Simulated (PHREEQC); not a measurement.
PHREEQC input (ion-association model, wateq4f.dat):

```
SOLUTION 1
  temp 25
  units mol/kgw
  pH 7 charge
  S(6) 0.225
  Al 0.15
  Cl 0.068
  Zn 0.034
  F 0.00088
  Ag 0.00088
END
```

Output (species under 1e-10 mol/kgw left out):

```
Initial solution 1.

-----------------------------Solution composition------------------------------

	Elements           Molality       Moles

	Ag                8.800e-04   8.800e-04
	Al                1.500e-01   1.500e-01
	Cl                6.800e-02   6.800e-02
	F                 8.800e-04   8.800e-04
	S(6)              2.250e-01   2.250e-01
	Zn                3.400e-02   3.400e-02

----------------------------Description of solution----------------------------

                                       pH  =   3.778      Charge balance
                                       pe  =   4.000
                        Activity of water  =   0.995
                 Ionic strength (mol/kgw)  =   3.151e-01
                       Mass of water (kg)  =   1.000e+00
                 Total alkalinity (eq/kg)  =  -1.149e-09
                       Temperature (°C)  =  25.00
                  Electrical balance (eq)  =  -6.638e-10
 Percent error, 100*(Cat-|An|)/(Cat+|An|)  =  -0.00
                               Iterations  =  14
                                  Total H  = 1.110134e+02
                                  Total O  = 5.640668e+01

----------------------------Distribution of species----------------------------

                                               Log       Log       Log    mole V
   Species          Molality    Activity  Molality  Activity     Gamma  cm³/mol

   H+              2.139e-04   1.669e-04    -3.670    -3.778    -0.108      0.00
   H2O             5.551e+01   9.950e-01     1.744    -0.002     0.000     18.07
Ag            8.800e-04
   AgCl2-          6.686e-04   4.898e-04    -3.175    -3.310    -0.135     (0)
   AgCl            1.030e-04   1.108e-04    -3.987    -3.955     0.032     (0)
   AgCl3-2         7.873e-05   2.267e-05    -4.104    -4.644    -0.541     (0)
   AgCl4-3         2.738e-05   1.663e-06    -4.563    -5.779    -1.216     (0)
   Ag+             1.837e-06   1.346e-06    -5.736    -5.871    -0.135     (0)
   AgSO4-          3.802e-07   2.785e-07    -6.420    -6.555    -0.135     (0)
Al            1.500e-01
   AlSO4+          9.723e-02   6.781e-02    -1.012    -1.169    -0.156     (0)
   Al(SO4)2-       3.262e-02   2.275e-02    -1.486    -1.643    -0.156     (0)
   Al+3            1.881e-02   2.021e-03    -1.726    -2.694    -0.969     (0)
   AlF+2           8.762e-04   2.338e-04    -3.057    -3.631    -0.574     (0)
   AlOH+2          4.486e-04   1.197e-04    -3.348    -3.922    -0.574     (0)
   Al(OH)2+        7.780e-06   5.591e-06    -5.109    -5.252    -0.143     (0)
   AlHSO4+2        3.485e-06   1.004e-06    -5.458    -5.998    -0.541     (0)
   AlF2+           1.886e-06   1.355e-06    -5.725    -5.868    -0.143     (0)
   Al(OH)3         4.567e-09   4.911e-09    -8.340    -8.309     0.032     (0)
   AlF3            1.835e-10   1.973e-10    -9.736    -9.705     0.032     (0)
Cl            6.800e-02
   Cl-             6.528e-02   4.421e-02    -1.185    -1.355    -0.169     (0)
   ZnCl+           8.778e-04   6.007e-04    -3.057    -3.221    -0.165     (0)
   AgCl2-          6.686e-04   4.898e-04    -3.175    -3.310    -0.135     (0)
   AgCl            1.030e-04   1.108e-04    -3.987    -3.955     0.032     (0)
   AgCl3-2         7.873e-05   2.267e-05    -4.104    -4.644    -0.541     (0)
   AgCl4-3         2.738e-05   1.663e-06    -4.563    -5.779    -1.216     (0)
   ZnCl2           2.586e-05   2.781e-05    -4.587    -4.556     0.032     (0)
   ZnCl3-          2.016e-06   1.379e-06    -5.696    -5.860    -0.165     (0)
   ZnCl4-2         1.205e-07   3.056e-08    -6.919    -7.515    -0.596     (0)
   ZnOHCl          4.097e-08   4.405e-08    -7.388    -7.356     0.032     (0)
F             8.800e-04
   AlF+2           8.762e-04   2.338e-04    -3.057    -3.631    -0.574     (0)
   AlF2+           1.886e-06   1.355e-06    -5.725    -5.868    -0.143     (0)
   F-              1.727e-08   1.157e-08    -7.763    -7.937    -0.174     (0)
   HF              2.693e-09   2.895e-09    -8.570    -8.538     0.032     (0)
   ZnF+            1.126e-09   8.248e-10    -8.948    -9.084    -0.135     (0)
   AlF3            1.835e-10   1.973e-10    -9.736    -9.705     0.032     (0)
S(6)          2.250e-01
   AlSO4+          9.723e-02   6.781e-02    -1.012    -1.169    -0.156     (0)
   SO4-2           4.307e-02   1.061e-02    -1.366    -1.974    -0.608     (0)
   Al(SO4)2-       3.262e-02   2.275e-02    -1.486    -1.643    -0.156     (0)
   ZnSO4           1.168e-02   1.256e-02    -1.933    -1.901     0.032     (0)
   Zn(SO4)2-2      3.761e-03   1.083e-03    -2.425    -2.965    -0.541     (0)
   HSO4-           2.469e-04   1.722e-04    -3.608    -3.764    -0.156     (0)
   AlHSO4+2        3.485e-06   1.004e-06    -5.458    -5.998    -0.541     (0)
   AgSO4-          3.802e-07   2.785e-07    -6.420    -6.555    -0.135     (0)
Zn            3.400e-02
   Zn+2            1.765e-02   5.048e-03    -1.753    -2.297    -0.544     (0)
   ZnSO4           1.168e-02   1.256e-02    -1.933    -1.901     0.032     (0)
   Zn(SO4)2-2      3.761e-03   1.083e-03    -2.425    -2.965    -0.541     (0)
   ZnCl+           8.778e-04   6.007e-04    -3.057    -3.221    -0.165     (0)
   ZnCl2           2.586e-05   2.781e-05    -4.587    -4.556     0.032     (0)
   ZnCl3-          2.016e-06   1.379e-06    -5.696    -5.860    -0.165     (0)
   ZnCl4-2         1.205e-07   3.056e-08    -6.919    -7.515    -0.596     (0)
   ZnOH+           4.505e-08   3.300e-08    -7.346    -7.481    -0.135     (0)
   ZnOHCl          4.097e-08   4.405e-08    -7.388    -7.356     0.032     (0)
   ZnF+            1.126e-09   8.248e-10    -8.948    -9.084    -0.135     (0)

------------------------------Saturation indices-------------------------------

  Phase               SI** log IAP   log K(298 K,   1 atm)

  Ag2O            -16.77     -4.19   12.58  Ag2O
  AgF:4H2O        -14.37    -13.82    0.55  AgF:4H2O
  AgMetal           3.64     -9.87  -13.51  Ag
  Al(OH)3(a)       -2.17      8.63   10.80  Al(OH)3
  Basaluminite      2.30     25.00   22.70  Al4(OH)10SO4
  Bianchite        -2.52     -4.28   -1.76  ZnSO4:6H2O
  Boehmite          0.05      8.63    8.58  AlOOH
  Cerargyrite       2.52     -7.23   -9.75  AgCl
  Diaspore          1.75      8.63    6.88  AlOOH
  Gibbsite          0.52      8.63    8.11  Al(OH)3
  Goslarite        -2.33     -4.29   -1.96  ZnSO4:7H2O
  H2(g)           -15.56    -18.71   -3.15  H2
  H2O(g)           -1.51     -0.00    1.51  H2O
  Jurbanite         2.34     -0.89   -3.23  AlOHSO4
  O2(g)           -52.08    -54.97   -2.89  O2
  Zincite(c)       -5.88      5.26   11.14  ZnO
  Zincosite        -7.28     -4.27    3.01  ZnSO4
  Zn(OH)2-a        -7.20      5.25   12.45  Zn(OH)2
  Zn(OH)2-b        -6.50      5.25   11.75  Zn(OH)2
  Zn(OH)2-c        -6.95      5.25   12.20  Zn(OH)2
  Zn(OH)2-e        -6.25      5.25   11.50  Zn(OH)2
  Zn(OH)2-g        -6.46      5.25   11.71  Zn(OH)2
  Zn2(OH)2SO4      -6.52      0.98    7.50  Zn2(OH)2SO4
  Zn2(OH)3Cl       -9.82      5.38   15.20  Zn2(OH)3Cl
  Zn3O(SO4)2      -22.31     -3.29   19.02  ZnO:2ZnSO4
  Zn4(OH)6SO4     -16.91     11.49   28.40  Zn4(OH)6SO4
  Zn5(OH)8Cl2     -22.49     16.01   38.50  Zn5(OH)8Cl2
  ZnCl2           -12.04     -5.01    7.03  ZnCl2
  ZnF2            -16.65    -18.17   -1.52  ZnF2
  ZnMetal         -36.05    -10.30   25.76  Zn
  ZnO(a)           -6.05      5.26   11.31  ZnO
  ZnSO4:H2O        -3.70     -4.27   -0.57  ZnSO4:H2O

**For a gas, SI = log10(fugacity). Fugacity = pressure * phi / 1 atm.
  For ideal gases, phi = 1.
```

No solid was allowed to form. The solution is supersaturated, for example in Cerargyrite, Basaluminite, so a real one may precipitate; this is no full list. Species that the database lacks are ignored. Fluoro complexes past AlF4- and FeF3 are missing from the database. Rows of some solids may be left out of the saturation table. The pe isn't typed and stays at its default of 4, so the indices of metals, sulfur and redox gases mean little.
